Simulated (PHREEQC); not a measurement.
Predominance of Fe at 25 °C: total Fe 1e-06 mol/kgw, in an inert sodium salt; pH is set by adding NaOH or an inert acid, and the ionic strength runs from 0.010 to 0.15 mol/kgw over the map. No CO2 enters from the air. The second axis is pe, inside the stability field of water, with full redox equilibrium. The run lets Hematite, Magnetite precipitate or redissolve, and no other solid.  Each point names the form that holds most of the Fe.

All values are PHREEQC results (ion-association model, wateq4f.dat), not measurements.

**Question.** At pe = -8, how does the predominant form change with pH (grid from 9 to 13, step 1)?

**Answer.** Magnetite (solid) at pH 9 to 11; Hematite (solid) at pH 12 to 13.

**Question.** At pe = 16, how does the predominant form change with pH (grid from 1 to 4, step 1)?

**Answer.** Fe+3 at pH 1; Hematite (solid) at pH 2 to 4.

Phases and species missing from the database can't appear, and slow reactions may keep a real system off this map.  Solid Fe(OH)2 and iron metal are not in the database.
